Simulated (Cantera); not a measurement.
Input: 1 mol Ti(NMe₂)₄, 240 mol H₂, 69 mol N₂, 2.6 mol H₂O, held at 1875 K and 75.0 Torr.

Method: chemical equilibrium by Gibbs-energy minimisation in Cantera with the NASA 1993 tables (ideal gas, pure condensed phases). Candidate condensed phases: C, C₆H₆, C₇H₈, C₈H₁₈, H₂O, Ti, TiC, TiN, TiO, TiO₂, Ti₂O₃, Ti₃O₅, Ti₄O₇; 139 gas species. The feed counts by its element totals alone. TiC: taken at fixed stoichiometry. The numbers say what is thermodynamically allowed, not how fast it happens.

Base state: H₂ 0.772, N₂ 0.214, CO 0.00791, HCN 0.00355, H 0.00182, C₂H₂ (acetylene) 0.000245, HNC 0.000158, CH₄ 3.61e-5 (mole fractions); condensed: C(graphite) + TiC(s).

Question: What changes in the equilibrium state with this change: temperature from 1875 K to 1500 K?

Answer: 
```json
[
 {"species": "H₂", "before": "0.772", "after": "0.776"},
 {"species": "N₂", "before": "0.214", "after": "0.215"},
 {"species": "CO", "before": "0.00791", "after": "0.00793"},
 {"species": "HCN", "before": "0.00355", "after": "0.000432"},
 {"species": "H", "before": "0.00182", "after": "4.91e-5"},
 {"species": "C₂H₂ (acetylene)", "before": "0.000245", "after": "7.01e-6"},
 {"species": "HNC", "before": "0.000158", "after": "7.29e-6"},
 {"species": "CH₄", "before": "3.61e-5", "after": "0.000155"},
 {"species": "C(graphite), mol", "before": "3.01", "after": "5.20"},
 {"species": "TiC(s), mol", "before": "1.00", "after": "0"},
 {"species": "TiN(s), mol", "before": "0", "after": "1.00"}
]
```
TiN: taken at fixed stoichiometry.
